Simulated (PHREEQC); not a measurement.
Predominance of Ca at 40 °C: total Ca 3e-06 mol/kgw, in an inert sodium salt; pH is set by adding NaOH or an inert acid, and the ionic strength runs from 0.010 to 0.95 mol/kgw over the map. No CO2 enters from the air. The second axis is log10 of total P in mol/kgw; Ca is present as Ca, under 0.21 atm of O2. Only these solids could form: Portlandite, Hydroxyapatite.  Each point names the form that holds most of the Ca.

Computed with PHREEQC (ion-association model, wateq4f.dat).

```
log total P | pH from 1 to 13 in steps of 0.75
  -1.2 | A  A  A  A  A  A  A  A  D  D  B  B  B  B  B  B  B
  -1.7 | A  A  A  A  A  A  A  A  D  D  B  B  B  B  B  B  B
  -2.2 | A  A  A  A  A  A  A  A  A  A  B  B  B  B  B  B  B
  -2.7 | A  A  A  A  A  A  A  A  A  A  A  B  B  B  B  B  C
  -3.2 | A  A  A  A  A  A  A  A  A  A  A  C  C  B  B  B  C
  -3.7 | A  A  A  A  A  A  A  A  A  A  A  A  C  C  C  C  C
  -4.2 | A  A  A  A  A  A  A  A  A  A  A  A  C  C  C  C  C
  -4.7 | A  A  A  A  A  A  A  A  A  A  A  A  A  C  C  C  C
  -5.2 | A  A  A  A  A  A  A  A  A  A  A  A  A  C  C  C  C
  -5.7 | A  A  A  A  A  A  A  A  A  A  A  A  A  A  C  C  A
  -6.2 | A  A  A  A  A  A  A  A  A  A  A  A  A  A  A  A  A
  -6.7 | A  A  A  A  A  A  A  A  A  A  A  A  A  A  A  A  A
  -7.2 | A  A  A  A  A  A  A  A  A  A  A  A  A  A  A  A  A
```

Key: A = Ca+2, B = CaPO4-, C = Hydroxyapatite (solid), D = CaHPO4 (aq).

Phases and species missing from the database can't appear, and slow reactions may keep a real system off this map. H3PO4, which wateq4f.dat lacks, is added to it with the constant of phreeqc.dat. Away from 25 °C the constants follow the database's enthalpies or fits; those with neither stay at their 25 °C values.
